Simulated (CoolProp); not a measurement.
The fluid at 293.15 K and 0.0107 MPa is throttled through a valve to 0.00732 MPa with no heat exchange. The same conditions are run with several fluids, on thermodynamics alone (safety and materials aside).

Values from CoolProp's reference Helmholtz-energy equation of state of each fluid (n-hexane: Thol 2019; ethylene: Smukala 2000; cyclopentane: Gedanitz 2015; R1234ze(Z): Akasaka 2019; R245ca: Zhou 2016).

```tsv
fluid	temperature change (K)	final density (kg/m³)
n-hexane	(withheld)	(withheld)
ethylene	(withheld)	(withheld)
cyclopentane	-0.1	0.211
R1234ze(Z)	-0.1	0.344
R245ca	-0.1	(withheld)
```

Fill in the missing entries.


- n-hexane, temperature change (K): -0.2
- n-hexane, final density (kg/m³): 0.260
- ethylene, temperature change (K): -0.0
- ethylene, final density (kg/m³): 0.0843
- R245ca, final density (kg/m³): 0.404
